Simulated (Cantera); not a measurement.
Cantera run, input and output.

```python
import numpy as np
import cantera as ct

gas = ct.Solution("gri30.yaml")
gas.TPX = 675, 1000000, {'C2H4': 1, 'O2': 2.31, 'N2': 9.92}
flame = ct.FreeFlame(gas, width=0.008)
flame.set_refine_criteria(ratio=3, slope=0.08, curve=0.16)
flame.transport_model = "mixture-averaged"
flame.solve(loglevel=0, auto=True)
flame.transport_model = "multicomponent"
flame.soret_enabled = True
flame.solve(loglevel=0, refine_grid=True)
z, T = flame.grid, flame.T
thick = (T[-1] - T[0]) / np.gradient(T, z).max()
show = ['C2H4', 'O2', 'CH3', 'CO2', 'C2H6', 'N2O']
print(f"laminar burning velocity  {flame.velocity[0] * 100:.3f} cm/s")
print(f"burnt temperature         {T[-1]:.1f} K")
print(f"thermal thickness         {thick * 1e3:.4f} mm")
print(f"grid points               {len(z)}")
z0 = z[flame.heat_release_rate.argmax()]
print(f"{'z/mm':>9s}{'T/K':>9s}{'u/(m/s)':>9s}" + "".join(f"{s:>11s}" for s in show))
rows = []
for k in (-3, -2, -1.5, -1, -0.5, -0.25, 0, 0.25, 0.5, 1, 2, 4, 8):
    zz = z0 + k * thick
    rows.append([k * thick, np.interp(zz, z, T), np.interp(zz, z, flame.velocity),
                 *(np.interp(zz, z, flame.X[gas.species_index(s)]) for s in show)])
    print(f"{rows[-1][0] * 1e3:9.3f}{rows[-1][1]:9.1f}{rows[-1][2]:9.3f}" + "".join(f"{x:11.3e}" for x in rows[-1][3:]))
```

Output:

```
laminar burning velocity  184.879 cm/s
burnt temperature         2455.6 K
thermal thickness         0.0300 mm
grid points               151
     z/mm      T/K  u/(m/s)       C2H4         O2        CH3        CO2       C2H6        N2O
   -0.090    675.1    1.850  7.554e-02  1.745e-01  2.595e-09  1.580e-07  6.105e-09  9.606e-13
   -0.060    676.0    1.855  7.545e-02  1.742e-01  2.522e-08  1.786e-06  7.392e-08  1.103e-11
   -0.045    679.2    1.866  7.531e-02  1.738e-01  1.093e-07  9.304e-06  4.078e-07  5.805e-11
   -0.030    702.1    1.936  7.462e-02  1.715e-01  7.181e-07  9.155e-05  4.438e-06  5.827e-10
   -0.015    950.9    2.662  6.428e-02  1.488e-01  5.165e-05  1.929e-03  1.119e-04  1.281e-08
   -0.008   1337.4    3.813  4.174e-02  1.110e-01  5.230e-04  6.742e-03  2.587e-04  4.845e-08
    0.000   1750.8    5.094  1.508e-02  6.730e-02  1.128e-03  1.514e-02  1.099e-04  1.224e-07
    0.008   2029.9    5.972  2.534e-03  3.613e-02  9.231e-04  2.517e-02  1.171e-05  1.918e-07
    0.015   2173.4    6.403  2.056e-04  1.876e-02  3.683e-04  3.528e-02  5.745e-07  2.329e-07
    0.030   2268.6    6.649  4.369e-07  6.477e-03  1.748e-05  5.055e-02  6.554e-10  2.490e-07
    0.060   2335.2    6.802  3.251e-11  2.449e-03  4.530e-08  6.106e-02  3.967e-15  1.973e-07
    0.120   2390.0    6.937  2.914e-15  1.104e-03  1.455e-11  6.416e-02 -4.756e-16  1.454e-07
    0.240   2427.0    7.029  8.058e-15  4.349e-04  2.002e-12  6.509e-02  6.639e-16  1.018e-07
```

Detailed kinetics in Cantera: GRI-Mech 3.0 (53 species, 325 reactions). GRI-Mech 3.0 was tuned for natural gas; its chemistry of ethylene as a main component is partial and can be far from experiment. Burning velocities carry a grid error of a few per cent, more on coarse grids.
